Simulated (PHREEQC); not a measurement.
PHREEQC input (ion-association model, wateq4f.dat):

```
SOLUTION 1
  temp 25
  units mol/kgw
  pH 7 charge
  Se(6) 0.0031
  Na 0.0062
  Cl 0.0007
  Ca 0.00035
END
```

Output (species under 1e-08 mol/kgw left out):

```
Initial solution 1.

-----------------------------Solution composition------------------------------

	Elements           Molality       Moles

	Ca                3.500e-04   3.500e-04
	Cl                7.000e-04   7.000e-04
	Na                6.200e-03   6.200e-03
	Se(6)             3.100e-03   3.100e-03

----------------------------Description of solution----------------------------

                                       pH  =   7.015      Charge balance
                                       pe  =   4.000
                        Activity of water  =   1.000
                 Ionic strength (mol/kgw)  =   1.035e-02
                       Mass of water (kg)  =   1.000e+00
                 Total alkalinity (eq/kg)  =  -1.979e-18
                       Temperature (°C)  =  25.00
                  Electrical balance (eq)  =   1.424e-13
 Percent error, 100*(Cat-|An|)/(Cat+|An|)  =   0.00
                               Iterations  =   3
                                  Total H  = 1.110124e+02
                                  Total O  = 5.551862e+01

----------------------------Distribution of species----------------------------

                                               Log       Log       Log    mole V
   Species          Molality    Activity  Molality  Activity     Gamma  cm³/mol

   OH-             1.154e-07   1.037e-07    -6.938    -6.984    -0.046     (0)
   H+              1.058e-07   9.654e-08    -6.975    -7.015    -0.040      0.00
   H2O             5.551e+01   9.998e-01     1.744    -0.000     0.000     18.07
Ca            3.500e-04
   Ca+2            3.500e-04   2.333e-04    -3.456    -3.632    -0.176     (0)
Cl            7.000e-04
   Cl-             7.000e-04   6.292e-04    -3.155    -3.201    -0.046     (0)
Na            6.200e-03
   Na+             6.200e-03   5.590e-03    -2.208    -2.253    -0.045     (0)
Se(6)         3.100e-03
   SeO4-2          3.100e-03   2.038e-03    -2.509    -2.691    -0.182     (0)

------------------------------Saturation indices-------------------------------

  Phase               SI** log IAP   log K(298 K,   1 atm)

  H2(g)           -22.03    -25.18   -3.15  H2
  H2O(g)           -1.51     -0.00    1.51  H2O
  Halite           -7.04     -5.45    1.58  NaCl
  O2(g)           -39.13    -42.02   -2.89  O2
  Portlandite     -12.40     10.40   22.80  Ca(OH)2

**For a gas, SI = log10(fugacity). Fugacity = pressure * phi / 1 atm.
  For ideal gases, phi = 1.
```

No solid was allowed to form. Rows of some solids may be left out of the saturation table. The pe isn't typed and stays at its default of 4, so the indices of metals, sulfur and redox gases mean little.
